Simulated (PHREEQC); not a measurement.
## Brine: speciation

Solution (25 °C): 0.44 mol Na2SO4, 0.09 mol Na2B4O7 and 0.0014 mol H4SiO4 per kg of water. Closed to the air; pH follows from the charge balance.

Model: Pitzer model, pitzer.dat, run in PHREEQC.

Give the saturation index SI = log(IAP/K) of NaB5O8:5H2O (NaB5O8:5H2O), NaBO2:4H2O (NaBO2:4H2O), before anything precipitates. Which could form?

NaB5O8:5H2O -3.38; NaBO2:4H2O -2.08. All of them are undersaturated. (pH 9.06.)

In brines, pH and single-ion activities rest on the MacInnes convention.
